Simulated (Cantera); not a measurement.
Predominance diagram of Fe at 827 °C against the partial pressures of O2 and SO2 (log10, bar). Cantera with NASA thermochemical tables; ideal gases at 1 bar, condensed phases pure. Candidates: Fe(α), FeO(s), FeS(s), Fe2O3(s), Fe2(SO4)3(s), Fe3O4(s). Only these pure phases compete in this equilibrium. FeO, FeS: taken at fixed stoichiometry.

Which phase is stable at these pairs, and which metal-bearing vapour leads over it? (-4.8, -16.5); (-5.5, -14.7); (-7.5, -16.5); (-0.7, -16.5); (-10.3, -1.8); (-10.9, -11); (-12.3, -11)


```tsv
log p(O2)	log p(SO2)	phase	chief vapour	log p (bar)
-4.8	-16.5	Fe2O3(s)	FeO	-18.0
-5.5	-14.7	Fe2O3(s)	FeO	-17.8
-7.5	-16.5	Fe2O3(s)	FeO	-17.3
-0.7	-16.5	Fe2O3(s)	FeO	-19.0
-10.3	-1.8	Fe3O4(s)	FeO	-16.8
-10.9	-11	Fe3O4(s)	FeO	-16.7
-12.3	-11	Fe3O4(s)	Fe	-15.8
```
